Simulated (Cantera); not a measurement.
Input: 1 mol Si3N4, 0.011 mol CO2, 830 mol N2, held at 0.250 bar.

Method: chemical equilibrium by Gibbs-energy minimisation in Cantera with the NASA 1993 tables (ideal gas, pure condensed phases). Candidate condensed phases: C, Si, SiC, SiO2, Si2N2O, Si3N4; 34 gas species. Mutual solubility and eutectic melting of coexisting phases are not modelled. Rates play no part. All values below are at 1302 °C.

Base state: N2 1.000, CO 1.33e-5 (mole fractions); condensed: Si2N2O(s) + Si3N4(s).

### Question
What changes in the equilibrium state with this change: Si3N4 replaced by SiC?

### Answer
| species | before | after |
|---|---|---|
| N2 | 1.000 | 1.000 |
| CO | 1.33e-5 | 2.65e-5 |
| Si2N2O(s), mol | 0.00951 | 0 |
| Si3N4(s), mol | 0.993 | 0.333 |
| C(graphite), mol | 0 | 0.989 |
